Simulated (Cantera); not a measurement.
Input (Python, Cantera) and output of one run.

```python
import numpy as np
import cantera as ct

gas_names = [...]  # 151 gases of nasa_gas.yaml made of C, H, N, O, Si
cond_names = """
    C(gr) C6H6(L) C7H8(L) C8H18(L),n-octa H2O(s) H2O(L) Si(cr) Si(L) SiC(b) SiO2(Lqz) SiO2(hqz) SiO2(L)
    Si2N2O(s) Si3N4(a)
""".split()


# ... load() reads the species with a 1 bar reference pressure and builds the phases ...
atoms = {
    'HMDSO': {'Si': 2, 'C': 6, 'H': 18, 'O': 1},
    'NO': {'N': 1, 'O': 1},
    'H2': {'H': 2},
}
top_T = {'C(gr)': 4500, 'SiC(b)': 3050, 'Si2N2O(s)': 2100, 'Si3N4(a)': 2400}  # K; cautious upper limits of use, not melting points


# ... equilibrate(T, P, feed) seeds the gas with the atoms and calls Mixture.equilibrate('TP', solver="vcs", rtol=1e-11, max_steps=5000) ...
results = []
feed = {'HMDSO': 1, 'NO': 0.38, 'H2': 22}  # mol
for P in [5, 15, 45, 140, 410, 1200, 3700, 11000, 33000, 100000]:
    for T in [875, 925, 975, 1025, 1075, 1125, 1175, 1225, 1275, 1325, 1375]:
        mix = equilibrate(T, P, feed)
        results.append((T, P, feed, dict(zip(mix.species_names, mix.species_moles))))

for T, P, feed, n in results:
    print(f"{T:7g} {P:10.4g}  " + (" + ".join(c for c in cond_names if n.get(c, 0) > 1e-12) or "gas only"))
```

Output:

```
    875          5  C(gr) + SiC(b) + SiO2(hqz) + Si2N2O(s)
    925          5  C(gr) + SiC(b) + SiO2(hqz) + Si2N2O(s)
    975          5  C(gr) + SiC(b) + SiO2(hqz) + Si2N2O(s)
   1025          5  C(gr) + SiC(b) + SiO2(hqz) + Si2N2O(s)
   1075          5  C(gr) + SiC(b) + SiO2(hqz) + Si2N2O(s)
   1125          5  C(gr) + SiC(b) + Si2N2O(s)
   1175          5  C(gr) + SiC(b)
   1225          5  C(gr) + SiC(b)
   1275          5  C(gr) + SiC(b)
   1325          5  C(gr) + SiC(b)
   1375          5  C(gr) + SiC(b)
    875         15  C(gr) + SiC(b) + SiO2(hqz) + Si2N2O(s)
    925         15  C(gr) + SiC(b) + SiO2(hqz) + Si2N2O(s)
    975         15  C(gr) + SiC(b) + SiO2(hqz) + Si2N2O(s)
   1025         15  C(gr) + SiC(b) + SiO2(hqz) + Si2N2O(s)
   1075         15  C(gr) + SiC(b) + SiO2(hqz) + Si2N2O(s)
   1125         15  C(gr) + SiC(b) + Si2N2O(s)
   1175         15  C(gr) + SiC(b) + Si2N2O(s)
   1225         15  C(gr) + SiC(b)
   1275         15  C(gr) + SiC(b)
   1325         15  C(gr) + SiC(b)
   1375         15  C(gr) + SiC(b)
    875         45  C(gr) + SiC(b) + SiO2(hqz) + Si2N2O(s)
    925         45  C(gr) + SiC(b) + SiO2(hqz) + Si2N2O(s)
    975         45  C(gr) + SiC(b) + SiO2(hqz) + Si2N2O(s)
   1025         45  C(gr) + SiC(b) + SiO2(hqz) + Si2N2O(s)
   1075         45  C(gr) + SiC(b) + SiO2(hqz) + Si2N2O(s)
   1125         45  C(gr) + SiC(b) + SiO2(hqz) + Si2N2O(s)
   1175         45  C(gr) + SiC(b) + Si2N2O(s)
   1225         45  C(gr) + SiC(b) + Si2N2O(s)
   1275         45  C(gr) + SiC(b)
   1325         45  C(gr) + SiC(b)
   1375         45  C(gr) + SiC(b)
    875        140  C(gr) + SiC(b) + SiO2(hqz) + Si2N2O(s)
    925        140  C(gr) + SiC(b) + SiO2(hqz) + Si2N2O(s)
    975        140  C(gr) + SiC(b) + SiO2(hqz) + Si2N2O(s)
   1025        140  C(gr) + SiC(b) + SiO2(hqz) + Si2N2O(s)
   1075        140  C(gr) + SiC(b) + SiO2(hqz) + Si2N2O(s)
   1125        140  C(gr) + SiC(b) + SiO2(hqz) + Si2N2O(s)
   1175        140  C(gr) + SiC(b) + SiO2(hqz) + Si2N2O(s)
   1225        140  C(gr) + SiC(b) + Si2N2O(s)
   1275        140  C(gr) + SiC(b) + Si2N2O(s)
   1325        140  C(gr) + SiC(b)
   1375        140  C(gr) + SiC(b)
    875        410  C(gr) + SiC(b) + SiO2(hqz) + Si2N2O(s)
    925        410  C(gr) + SiC(b) + SiO2(hqz) + Si2N2O(s)
    975        410  C(gr) + SiC(b) + SiO2(hqz) + Si2N2O(s)
   1025        410  C(gr) + SiC(b) + SiO2(hqz) + Si2N2O(s)
   1075        410  C(gr) + SiC(b) + SiO2(hqz) + Si2N2O(s)
   1125        410  C(gr) + SiC(b) + SiO2(hqz) + Si2N2O(s)
   1175        410  C(gr) + SiC(b) + SiO2(hqz) + Si2N2O(s)
   1225        410  C(gr) + SiC(b) + SiO2(hqz) + Si2N2O(s)
   1275        410  C(gr) + SiC(b) + Si2N2O(s)
   1325        410  C(gr) + SiC(b) + Si2N2O(s)
   1375        410  C(gr) + SiC(b)
    875       1200  C(gr) + SiC(b) + SiO2(hqz) + Si2N2O(s)
    925       1200  C(gr) + SiC(b) + SiO2(hqz) + Si2N2O(s)
    975       1200  C(gr) + SiC(b) + SiO2(hqz) + Si2N2O(s)
   1025       1200  C(gr) + SiC(b) + SiO2(hqz) + Si2N2O(s)
   1075       1200  C(gr) + SiC(b) + SiO2(hqz) + Si2N2O(s)
   1125       1200  C(gr) + SiC(b) + SiO2(hqz) + Si2N2O(s)
   1175       1200  C(gr) + SiC(b) + SiO2(hqz) + Si2N2O(s)
   1225       1200  C(gr) + SiC(b) + SiO2(hqz) + Si2N2O(s)
   1275       1200  C(gr) + SiC(b) + SiO2(hqz) + Si2N2O(s)
   1325       1200  C(gr) + SiC(b) + Si2N2O(s)
   1375       1200  C(gr) + SiC(b) + Si2N2O(s)
    875       3700  C(gr) + SiC(b) + SiO2(hqz) + Si2N2O(s)
    925       3700  C(gr) + SiC(b) + SiO2(hqz) + Si2N2O(s)
    975       3700  C(gr) + SiC(b) + SiO2(hqz) + Si2N2O(s)
   1025       3700  C(gr) + SiC(b) + SiO2(hqz) + Si2N2O(s)
   1075       3700  C(gr) + SiC(b) + SiO2(hqz) + Si2N2O(s)
   1125       3700  C(gr) + SiC(b) + SiO2(hqz) + Si2N2O(s)
   1175       3700  C(gr) + SiC(b) + SiO2(hqz) + Si2N2O(s)
   1225       3700  C(gr) + SiC(b) + SiO2(hqz) + Si2N2O(s)
   1275       3700  C(gr) + SiC(b) + SiO2(hqz) + Si2N2O(s)
   1325       3700  C(gr) + SiC(b) + SiO2(hqz) + Si2N2O(s)
   1375       3700  C(gr) + SiC(b) + Si2N2O(s)
    875    1.1e+04  C(gr) + SiC(b) + SiO2(hqz) + Si2N2O(s)
    925    1.1e+04  C(gr) + SiC(b) + SiO2(hqz) + Si2N2O(s)
    975    1.1e+04  C(gr) + SiC(b) + SiO2(hqz) + Si2N2O(s)
   1025    1.1e+04  C(gr) + SiC(b) + SiO2(hqz) + Si2N2O(s)
   1075    1.1e+04  C(gr) + SiC(b) + SiO2(hqz) + Si2N2O(s)
   1125    1.1e+04  C(gr) + SiC(b) + SiO2(hqz) + Si2N2O(s)
   1175    1.1e+04  C(gr) + SiC(b) + SiO2(hqz) + Si2N2O(s)
   1225    1.1e+04  C(gr) + SiC(b) + SiO2(hqz) + Si2N2O(s)
   1275    1.1e+04  C(gr) + SiC(b) + SiO2(hqz) + Si2N2O(s)
   1325    1.1e+04  C(gr) + SiC(b) + SiO2(hqz) + Si2N2O(s)
   1375    1.1e+04  C(gr) + SiC(b) + SiO2(hqz) + Si2N2O(s)
    875    3.3e+04  C(gr) + SiC(b) + SiO2(hqz) + Si2N2O(s)
    925    3.3e+04  C(gr) + SiC(b) + SiO2(hqz) + Si2N2O(s)
    975    3.3e+04  C(gr) + SiC(b) + SiO2(hqz) + Si2N2O(s)
   1025    3.3e+04  C(gr) + SiC(b) + SiO2(hqz) + Si2N2O(s)
   1075    3.3e+04  C(gr) + SiC(b) + SiO2(hqz) + Si2N2O(s)
   1125    3.3e+04  C(gr) + SiC(b) + SiO2(hqz) + Si2N2O(s)
   1175    3.3e+04  C(gr) + SiC(b) + SiO2(hqz) + Si2N2O(s)
   1225    3.3e+04  C(gr) + SiC(b) + SiO2(hqz) + Si2N2O(s)
   1275    3.3e+04  C(gr) + SiC(b) + SiO2(hqz) + Si2N2O(s)
   1325    3.3e+04  C(gr) + SiC(b) + SiO2(hqz) + Si2N2O(s)
   1375    3.3e+04  C(gr) + SiC(b) + SiO2(hqz) + Si2N2O(s)
    875      1e+05  SiC(b) + SiO2(hqz) + Si2N2O(s)
    925      1e+05  C(gr) + SiC(b) + SiO2(hqz) + Si2N2O(s)
    975      1e+05  C(gr) + SiC(b) + SiO2(hqz) + Si2N2O(s)
   1025      1e+05  C(gr) + SiC(b) + SiO2(hqz) + Si2N2O(s)
   1075      1e+05  C(gr) + SiC(b) + SiO2(hqz) + Si2N2O(s)
   1125      1e+05  C(gr) + SiC(b) + SiO2(hqz) + Si2N2O(s)
   1175      1e+05  C(gr) + SiC(b) + SiO2(hqz) + Si2N2O(s)
   1225      1e+05  C(gr) + SiC(b) + SiO2(hqz) + Si2N2O(s)
   1275      1e+05  C(gr) + SiC(b) + SiO2(hqz) + Si2N2O(s)
   1325      1e+05  C(gr) + SiC(b) + SiO2(hqz) + Si2N2O(s)
   1375      1e+05  C(gr) + SiC(b) + SiO2(hqz) + Si2N2O(s)
```

Method: chemical equilibrium by Gibbs-energy minimisation in Cantera with the NASA 1993 tables (ideal gas, pure condensed phases). The feed counts by its element totals alone. Mutual solubility and eutectic melting of coexisting phases are not modelled. The tables hold silica as quartz up to 1696 K and as liquid above; real silica turns to tridymite and cristobalite and melts near 1996 K.
